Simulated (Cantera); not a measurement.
A Cantera script and what it prints.

```python
import numpy as np
import cantera as ct

gas_names = """
    C CH CH2 CH3 CH2OH CH3O CH4 CH3OH CN CO CO2 COOH C2 C2H CHCO,ketyl C2H2,acetylene C2H2,vinylidene
    CH2CO,ketene C2H3,vinyl CH3CN CH3CO,acetyl C2H4 C2H4O,ethylen CH3CHO,ethanal CH3COOH (HCOOH)2 C2H5
    C2H6 CH3OCH3 C2H5OH CCN CNC C2N2 C2O C3 C3H3,propargyl C3H4,allene C3H4,propyne C3H4,cyclo-
    C3H5,allyl C3H6,propylene C3H6,cyclo- C3H6O C3H7,n-propyl C3H7,i-propyl C3H8 C3H8O,1propanol
    C3H8O,2propanol C3O2 C4 C4H2 C4H4,1,3-cyclo- C4H6,butadiene C4H6,2-butyne C4H6,cyclo- C4H8,1-butene
    C4H8,cis2-buten C4H8,tr2-butene C4H8,isobutene C4H8,cyclo- (CH3COOH)2 C4H9,n-butyl C4H9,i-butyl
    C4H9,s-butyl C4H9,t-butyl C4H10,isobutane C4H10,n-butane C4N2 C5 C5H6,1,3cyclo- C5H8,cyclo-
    C5H10,1-pentene C5H10,cyclo- C5H11,pentyl C5H11,t-pentyl C5H12,n-pentane C5H12,i-pentane
    CH3C(CH3)2CH3 C6H2 C6H5,phenyl C6H5O,phenoxy C6H6 C6H5OH,phenol C6H10,cyclo- C6H12,1-hexene
    C6H12,cyclo- C6H13,n-hexyl C7H7,benzyl C7H8 C7H8O,cresol C7H14,1-heptene C7H15,n-heptyl
    C7H16,n-heptane C8H8,styrene C8H10,ethylbenz C8H16,1-octene C8H17,n-octyl C8H18,isooctane
    C8H18,n-octane C9H19,n-nonyl C10H8,naphthale C10H21,n-decyl C12H9,o-bipheny C12H10,bipheny H HCN HCO
    HCCN HNC HNCO HNO HNO2 HNO3 HO2 H2 HCHO,formaldehy HCOOH H2O H2O2 N NCO NH NH2 NH3 NH2OH NO NO2 NO3
    N2 N2H2 N2H4 N2O O OH O2 O3 Pb PbO Pb2
""".split()
cond_names = """
    C(gr) C6H6(L) C7H8(L) C8H18(L),n-octa H2O(s) H2O(L) Pb(cr) Pb(L) PbO(rd) PbO(yw) PbO(L) PbO2(s)
    Pb3O4(s)
""".split()


def load(file, names, dense=False):
    # The tables refer to 1 bar. Condensed volumes are neglected.
    table = {s.name: s for s in ct.Species.list_from_file(file)}
    out = []
    for n in names:
        d = dict(table[n].input_data)
        d["thermo"] = dict(d["thermo"], **{"reference-pressure": 1e5})
        if dense:
            d["equation-of-state"] = {"model": "constant-volume", "density": "1e6 g/cm^3"}
        out.append(ct.Species.from_dict(d))
    return out


gas = ct.Solution(thermo="ideal-gas", species=load("nasa_gas.yaml", gas_names))
cond = {s.name: ct.Solution(thermo="fixed-stoichiometry", species=[s], name=s.name)
        for s in load("nasa_condensed.yaml", cond_names, dense=True)}
atoms = {
    'PbO': {'Pb': 1, 'O': 1},
    'C': {'C': 1},
    'H2': {'H': 2},
    'NH3': {'N': 1, 'H': 3},
}
top_T = {'C(gr)': 4500, 'Pb3O4(s)': 820}  # K; cautious upper limits of use, not melting points


def equilibrate(T, P, feed):
    n = {}
    for name, mol in feed.items():
        for a, k in atoms[name].items():
            n[a] = n.get(a, 0.0) + k * mol
    gas.TPX = T, P, n
    mass = sum(n.values()) * gas.mean_molecular_weight
    gas.equilibrate("TP")
    valid = [c for c in cond.values() if c.min_temp <= T <= top_T.get(c.name, c.max_temp)]
    mix = ct.Mixture([(gas, mass / gas.mean_molecular_weight)] + [(c, 0.0) for c in valid])
    mix.T, mix.P = T, P
    mix.equilibrate("TP", solver="vcs", rtol=1e-11, max_steps=5000)
    return mix


results = []
feed = {'PbO': 1, 'C': 0.58, 'H2': 14, 'NH3': 0.009}  # mol
P = 10000  # Pa
for T in [975, 1025, 1075, 1125, 1175, 1225, 1275, 1325, 1375, 1425, 1475, 1525]:
    mix = equilibrate(T, P, feed)
    results.append((T, P, feed, dict(zip(mix.species_names, mix.species_moles))))
    x = sorted(zip(gas.X, gas.species_names), reverse=True)
    print(f"T = {T:g} K  P = {P:g} Pa  gas = {mix.phase_moles(0):.4g} mol")
    print("   x: " + "  ".join(f"{s} {v:.3e}" for v, s in x if v > 0.0001))
    print("   condensed (mol): " + ("  ".join(f"{mix.phase(i).name} {mix.phase_moles(i):.4g}"
          for i in range(1, mix.n_phases) if mix.phase_moles(i) > 1e-12) or "none"))
```

Result:

```
T = 975 K  P = 10000 Pa  gas = 14.58 mol
   x: H2 9.320e-01  CO 3.720e-02  H2O 2.785e-02  CO2 1.777e-03  CH4 8.162e-04  N2 3.082e-04
   condensed (mol): Pb(L) 0.9987
T = 1025 K  P = 10000 Pa  gas = 14.6 mol
   x: H2 9.321e-01  CO 3.806e-02  H2O 2.754e-02  CO2 1.458e-03  N2 3.079e-04  Pb 2.781e-04  CH4 2.183e-04
   condensed (mol): Pb(L) 0.9959
T = 1075 K  P = 10000 Pa  gas = 14.61 mol
   x: H2 9.316e-01  CO 3.842e-02  H2O 2.759e-02  CO2 1.224e-03  Pb 7.594e-04  N2 3.078e-04
   condensed (mol): Pb(L) 0.9889
T = 1125 K  P = 10000 Pa  gas = 14.63 mol
   x: H2 9.304e-01  CO 3.859e-02  H2O 2.769e-02  Pb 1.892e-03  CO2 1.044e-03  N2 3.075e-04
   condensed (mol): Pb(L) 0.9723
T = 1175 K  P = 10000 Pa  gas = 14.66 mol
   x: H2 9.280e-01  CO 3.865e-02  H2O 2.775e-02  Pb 4.354e-03  CO2 9.030e-04  N2 3.068e-04
   condensed (mol): Pb(L) 0.9362
T = 1225 K  P = 10000 Pa  gas = 14.74 mol
   x: H2 9.233e-01  CO 3.857e-02  H2O 2.772e-02  Pb 9.345e-03  CO2 7.886e-04  N2 3.052e-04
   condensed (mol): Pb(L) 0.8623
T = 1275 K  P = 10000 Pa  gas = 14.88 mol
   x: H2 9.143e-01  CO 3.829e-02  H2O 2.754e-02  Pb 1.886e-02  CO2 6.933e-04  N2 3.023e-04
   condensed (mol): Pb(L) 0.7193
T = 1325 K  P = 10000 Pa  gas = 15.14 mol
   x: H2 8.982e-01  CO 3.769e-02  Pb 3.605e-02  H2O 2.712e-02  CO2 6.107e-04  N2 2.971e-04
   condensed (mol): Pb(L) 0.4539
T = 1375 K  P = 10000 Pa  gas = 15.6 mol
   x: H2 8.720e-01  Pb 6.409e-02  CO 3.665e-02  H2O 2.639e-02  CO2 5.364e-04  N2 2.884e-04
   condensed (mol): none
T = 1425 K  P = 10000 Pa  gas = 15.6 mol
   x: H2 8.720e-01  Pb 6.409e-02  CO 3.669e-02  H2O 2.644e-02  CO2 4.891e-04  N2 2.884e-04
   condensed (mol): none
T = 1475 K  P = 10000 Pa  gas = 15.6 mol
   x: H2 8.719e-01  Pb 6.409e-02  CO 3.673e-02  H2O 2.648e-02  CO2 4.492e-04  N2 2.884e-04
   condensed (mol): none
T = 1525 K  P = 10000 Pa  gas = 15.6 mol
   x: H2 8.718e-01  Pb 6.410e-02  CO 3.677e-02  H2O 2.651e-02  CO2 4.153e-04  N2 2.884e-04
   condensed (mol): none
```

Method: chemical equilibrium by Gibbs-energy minimisation in Cantera with the NASA 1993 tables (ideal gas, pure condensed phases).
